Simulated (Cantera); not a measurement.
Standard-state values (1 bar) from the NASA 1993 polynomials, evaluated with Cantera. Values are per mole of reaction as written; species without (g) are pure solids or liquids, kept so even where they would boil at 1 bar.

Problem. Between 448 and 698 K, where is each reaction favourable under standard conditions?
- N(g) + 3 Li + 3 NH4Cl ⇌ 3 LiCl(g) + 4 NH3(g)

Solution. 
- N(g) + 3 Li + 3 NH4Cl ⇌ 3 LiCl(g) + 4 NH3(g): ΔG° is -692 kJ at 448 K and -880 kJ at 698 K; it stays negative (K > 1). ΔH° is -373 kJ and ΔS° 727 J/K at 698 K.
